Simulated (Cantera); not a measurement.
What does this Cantera script print?

```python
import numpy as np
import cantera as ct

gas_names = """
    H2O2 H H2O VO2 OH
""".split()
cond_names = """
    VO(s) VO(L) V2O4(I) V2O4(II) V2O4(L)
""".split()


# ... load() reads the species with a 1 bar reference pressure and builds the phases ...
species = {s.name: s for s in load("nasa_gas.yaml", gas_names) + load("nasa_condensed.yaml", cond_names)}
# Each term lists the table entries of one substance; the one whose range holds T is used.
reactions = {
    '2 VO + H2O2(g) = V2O4 + 2 H(g)':
        [(-2, ['VO(s)', 'VO(L)']), (-1, ['H2O2']), (1, ['V2O4(I)', 'V2O4(II)', 'V2O4(L)']), (2, ['H'])],
    'H2O(g) + VO2(g) = VO + 2 OH(g)':
        [(-1, ['H2O']), (-1, ['VO2']), (1, ['VO(s)', 'VO(L)']), (2, ['OH'])],
}


def pick(names, T):
    return next(species[n] for n in names if species[n].thermo.min_temp <= T <= species[n].thermo.max_temp)


results = []
for label, terms in reactions.items():
    print(label)
    print("     T/K   dH/kJ  dS/(J/K)   dG/kJ   log10 K")
    for T in [1925, 1950, 1975, 2000, 2025, 2050, 2075, 2100]:
        used = [(nu, pick(names, T)) for nu, names in terms]
        dH = sum(nu * s.thermo.h(T) for nu, s in used) / 1e6
        dS = sum(nu * s.thermo.s(T) for nu, s in used) / 1e3
        dG = dH - T * dS / 1e3
        logK = -dG * 1e6 / (ct.gas_constant * T * np.log(10))
        results.append((label, T, dH, dS, dG, logK, [s.name for _, s in used]))
        print(f"{T:8g} {dH:8.1f} {dS:8.1f} {dG:8.1f} {logK:8.2f}")
```

Result:

```
2 VO + H2O2(g) = V2O4 + 2 H(g)
     T/K   dH/kJ  dS/(J/K)   dG/kJ   log10 K
    1925    159.7    149.9   -128.9     3.50
    1950    160.5    150.3   -132.6     3.55
    1975    161.3    150.7   -136.4     3.61
    2000    162.0    151.1   -140.1     3.66
    2025    162.8    151.4   -143.9     3.71
    2050    163.5    151.8   -147.7     3.76
    2075     55.7     99.6   -150.9     3.80
    2100     57.1    100.2   -153.4     3.82
H2O(g) + VO2(g) = VO + 2 OH(g)
     T/K   dH/kJ  dS/(J/K)   dG/kJ   log10 K
    1925    166.3      2.1    162.3    -4.40
    1950    167.1      2.5    162.2    -4.34
    1975    168.0      3.0    162.1    -4.29
    2000    168.9      3.4    162.1    -4.23
    2025    169.8      3.9    162.0    -4.18
    2050    170.7      4.3    161.9    -4.12
    2075    225.9     31.1    161.4    -4.06
    2100    226.4     31.3    160.6    -4.00
```

Source: NASA polynomial tables (part measured, part estimated), evaluated in Cantera. VO: taken at fixed stoichiometry. Condensed species are held in their standard states even where they would react or evaporate.
